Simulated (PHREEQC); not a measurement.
PHREEQC input (ion-association model, phreeqc.dat):

```
SOLUTION 1
  temp 25
  units mmol/kgw
  pH 7 charge
  N(-3) 5.4
  C(4) 5.42
  Na 1.84
END
```

Output:

```
Initial solution 1.

-----------------------------Solution composition------------------------------

	Elements           Molality       Moles

	C(4)              5.420e-03   5.420e-03
	N(-3)             5.400e-03   5.400e-03
	Na                1.840e-03   1.840e-03

----------------------------Description of solution----------------------------

                                       pH  =   8.897      Charge balance
                                       pe  =   4.000
    Specific Conductance (µS/cm,  25°C)  = 603
                        Density (g/cm³)  =   0.99728
                               Volume (L)  =   1.00320
                        Activity of water  =   1.000
                 Ionic strength (mol/kgw)  =   5.895e-03
                       Mass of water (kg)  =   1.000e+00
                 Total alkalinity (eq/kg)  =   7.240e-03
                       Total CO2 (mol/kg)  =   5.420e-03
                       Temperature (°C)  =  25.00
                  Electrical balance (eq)  =   1.415e-16
 Percent error, 100*(Cat-|An|)/(Cat+|An|)  =   0.00
                               Iterations  =   8
                                  Total H  = 1.110376e+02
                                  Total O  = 5.552247e+01

----------------------------Distribution of species----------------------------

                                               Log       Log       Log    mole V
   Species          Molality    Activity  Molality  Activity     Gamma  cm³/mol

   OH-             8.673e-06   7.984e-06    -5.062    -5.098    -0.036     -4.06
   H+              1.364e-09   1.268e-09    -8.865    -8.897    -0.032      0.00
   H2O             5.551e+01   9.998e-01     1.744    -0.000     0.000     18.07
C(4)          5.420e-03
   HCO3-           5.154e-03   4.761e-03    -2.288    -2.322    -0.034     24.74
   CO3-2           2.419e-04   1.761e-04    -3.616    -3.754    -0.138     -5.10
   CO2             1.355e-05   1.357e-05    -4.868    -4.867     0.001     34.43
   NaCO3-          6.007e-06   5.536e-06    -5.221    -5.257    -0.035     -0.96
   NaHCO3          4.512e-06   4.518e-06    -5.346    -5.345     0.001      1.80
   (CO2)2          3.376e-12   3.380e-12   -11.472   -11.471     0.001     68.87
H(0)          2.272e-29
   H2              1.136e-29   1.137e-29   -28.945   -28.944     0.001     28.61
N(-3)         5.400e-03
   NH4+            3.823e-03   3.512e-03    -2.418    -2.454    -0.037     18.00
   NH3             1.577e-03   1.579e-03    -2.802    -2.802     0.001     24.42
Na            1.840e-03
   Na+             1.829e-03   1.688e-03    -2.738    -2.773    -0.035     -1.41
   NaCO3-          6.007e-06   5.536e-06    -5.221    -5.257    -0.035     -0.96
   NaHCO3          4.512e-06   4.518e-06    -5.346    -5.345     0.001      1.80
   NaOH            1.346e-18   1.347e-18   -17.871   -17.870     0.001     (0)
O(0)          6.433e-35
   O2              3.217e-35   3.221e-35   -34.493   -34.492     0.001     30.40

------------------------------Saturation indices-------------------------------

  Phase               SI** log IAP   log K(298 K,   1 atm)

  CO2(g)           -3.40     -4.87   -1.47  CO2
  H2(g)           -25.84    -28.94   -3.10  H2
  H2O(g)           -1.50     -0.00    1.50  H2O
  NH3(g)           -4.60     -2.80    1.80  NH3
  O2(g)           -31.60    -34.49   -2.89  O2

**For a gas, SI = log10(fugacity). Fugacity = pressure * phi / 1 atm.
  For ideal gases, phi = 1.
```

This is a speciation only: nothing precipitates in the calculation. Species that the database lacks are ignored. Rows of some solids may be left out of the saturation table. The pe isn't typed and stays at its default of 4, so the indices of metals, sulfur and redox gases mean little.
